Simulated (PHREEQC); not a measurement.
Model water analysis in mg/kgw, 20 °C, pH 6.79:

```json
[
 {"constituent": "Na", "mg/kgw": "7440"},
 {"constituent": "K", "mg/kgw": "8.81"},
 {"constituent": "Ca", "mg/kgw": "169"},
 {"constituent": "Mg", "mg/kgw": "804"},
 {"constituent": "Cl", "mg/kgw": "11700"},
 {"constituent": "S(6) as SO4", "mg/kgw": "2590"},
 {"constituent": "Alkalinity as HCO3", "mg/kgw": "505"},
 {"constituent": "Li", "mg/kgw": "0.631"},
 {"constituent": "B", "mg/kgw": "3.76"},
 {"constituent": "Ba", "mg/kgw": "2.75"}
]
```

Cl is adjusted to close the charge balance.
Valence states are taken as typed.

Equilibrium calculation in PHREEQC: Pitzer model, pitzer.dat.

This is a speciation only: nothing precipitates in the calculation.

Q: Order these C species by the share of C that they hold, largest first: CO3-2, CO2, HCO3-.

A: HCO3- (80 %), CO2 (19 %), CO3-2 (0.11 %)

The pH is 6.79 and the ionic strength 0.463 mol/kgw. The solution is supersaturated, for example in Barite, so a real one may precipitate; this is no full list.
